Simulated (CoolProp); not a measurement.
A single-stage vapour-compression cycle with the fluid: evaporating at 292.15 K (dew point), condensing at 362.15 K (bubble point), superheat 8 K, subcooling 8 K, compressor efficiency 0.65, no pressure losses. The same conditions are run with several fluids, on thermodynamics alone (safety and materials aside).

Computed with CoolProp (reference Helmholtz-energy equation of state of each fluid (isobutene: Lemmon 2005; diethyl ether: Thol 2014; methanol: de Reuck 1993; hydrogen sulfide: Lemmon 2006; R113: Marx 1992)).

**Question.** Rank isobutene, diethyl ether, methanol, hydrogen sulfide, R113 by cooling COP, highest first.

**Answer.** methanol (2.23), R113 (2.11), diethyl ether (2.05), isobutene (1.95), hydrogen sulfide (1.71)

```json
[
 {"fluid": "isobutene", "pressure ratio": "5.83", "discharge temperature (K)": "381.0", "refrigerating effect (kJ/kg)": "221", "volumetric capacity (kJ/m³)": "1360"},
 {"fluid": "diethyl ether", "pressure ratio": "8.93", "discharge temperature (K)": "373.3", "refrigerating effect (kJ/kg)": "234", "volumetric capacity (kJ/m³)": "404"},
 {"fluid": "methanol", "pressure ratio": "20.0", "discharge temperature (K)": "568.7", "refrigerating effect (kJ/kg)": "1030", "volumetric capacity (kJ/m³)": "165"},
 {"fluid": "hydrogen sulfide", "pressure ratio": "4.29", "discharge temperature (K)": "478.7", "refrigerating effect (kJ/kg)": "283", "volumetric capacity (kJ/m³)": "7870"},
 {"fluid": "R113", "pressure ratio": "9.50", "discharge temperature (K)": "374.7", "refrigerating effect (kJ/kg)": "99.8", "volumetric capacity (kJ/m³)": "268"}
]
```
